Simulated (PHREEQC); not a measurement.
Make-up at 20 °C: 0.0012 mol NaBr, 0.00036 mol CuSO4 and 0.027 mol SrBr2 per kg of water. It is in equilibrium with CO2 at log p = -2 (atm). Otherwise closed; pH follows from the charge balance.

Model: ion-association model, wateq4f.dat, run in PHREEQC.

Each row changes one thing in this solution. This is a speciation only: nothing precipitates in the calculation.

```json
[
 {"case": "as made", "pH": "4.84", "ionic strength (mol/kgw)": "0.0830", "CO2 (mol/kgw)": "0.000384", "HCO3- (mol/kgw)": "1.41e-5", "NaHCO3 (mol/kgw)": "5.93e-9", "SI of Nahcolite (NaHCO3)": "-7.37", "SI of Natron (Na2CO3:10H2O)": "-15.02"},
 {"case": "NaBr from 0.0012 to 0.0024 mol/kgw", "pH": "4.84", "ionic strength (mol/kgw)": "0.0842", "CO2 (mol/kgw)": "0.000384", "HCO3- (mol/kgw)": "1.41e-5", "NaHCO3 (mol/kgw)": "1.18e-8", "SI of Nahcolite (NaHCO3)": "___", "SI of Natron (Na2CO3:10H2O)": "-14.42"},
 {"case": "CuSO4 left out", "pH": "4.86", "ionic strength (mol/kgw)": "0.0822", "CO2 (mol/kgw)": "0.000385", "HCO3- (mol/kgw)": "1.46e-5", "NaHCO3 (mol/kgw)": "6.15e-9", "SI of Nahcolite (NaHCO3)": "-7.36", "SI of Natron (Na2CO3:10H2O)": "-14.99"},
 {"case": "temperature from 20 to 90 °C", "pH": "4.88", "ionic strength (mol/kgw)": "0.0828", "CO2 (mol/kgw)": "0.000112", "HCO3- (mol/kgw)": "4.65e-6", "NaHCO3 (mol/kgw)": "1.83e-9", "SI of Nahcolite (NaHCO3)": "___", "SI of Natron (Na2CO3:10H2O)": "-17.53"},
 {"case": "CuSO4 replaced by Fe2(SO4)3 at the same molality", "pH": "3.26", "ionic strength (mol/kgw)": "0.0844", "CO2 (mol/kgw)": "0.000384", "HCO3- (mol/kgw)": "___", "NaHCO3 (mol/kgw)": "1.54e-10", "SI of Nahcolite (NaHCO3)": "-8.96", "SI of Natron (Na2CO3:10H2O)": "-18.19"},
 {"case": "diluted 10-fold with water", "pH": "4.88", "ionic strength (mol/kgw)": "0.00835", "CO2 (mol/kgw)": "0.000391", "HCO3- (mol/kgw)": "1.37e-5", "NaHCO3 (mol/kgw)": "7.65e-10", "SI of Nahcolite (NaHCO3)": "-8.27", "SI of Natron (Na2CO3:10H2O)": "-16.81"},
 {"case": "temperature from 20 to 45 °C", "pH": "4.89", "ionic strength (mol/kgw)": "0.0829", "CO2 (mol/kgw)": "0.000210", "HCO3- (mol/kgw)": "1.08e-5", "NaHCO3 (mol/kgw)": "4.47e-9", "SI of Nahcolite (NaHCO3)": "-7.71", "SI of Natron (Na2CO3:10H2O)": "-15.84"},
 {"case": "0.0073 mol/kgw CdBr2 added", "pH": "4.84", "ionic strength (mol/kgw)": "0.0920", "CO2 (mol/kgw)": "0.000384", "HCO3- (mol/kgw)": "1.41e-5", "NaHCO3 (mol/kgw)": "5.84e-9", "SI of Nahcolite (NaHCO3)": "-7.38", "SI of Natron (Na2CO3:10H2O)": "-15.03"},
 {"case": "SrBr2 left out", "pH": "4.86", "ionic strength (mol/kgw)": "0.00259", "CO2 (mol/kgw)": "0.000392", "HCO3- (mol/kgw)": "1.26e-5", "NaHCO3 (mol/kgw)": "7.59e-9", "SI of Nahcolite (NaHCO3)": "-7.28", "SI of Natron (Na2CO3:10H2O)": "-14.82"}
]
```

What belongs in the gaps?


- NaBr from 0.0012 to 0.0024 mol/kgw, SI of Nahcolite (NaHCO3): -7.07
- temperature from 20 to 90 °C, SI of Nahcolite (NaHCO3): -8.42
- CuSO4 replaced by Fe2(SO4)3 at the same molality, HCO3- (mol/kgw): 3.66e-7

Some of these states are supersaturated (in Celestite, Tenorite (slow to form), Fe(OH)3(a), for instance). Away from 25 °C the constants follow the database's enthalpies or fits; those with neither stay at their 25 °C values.
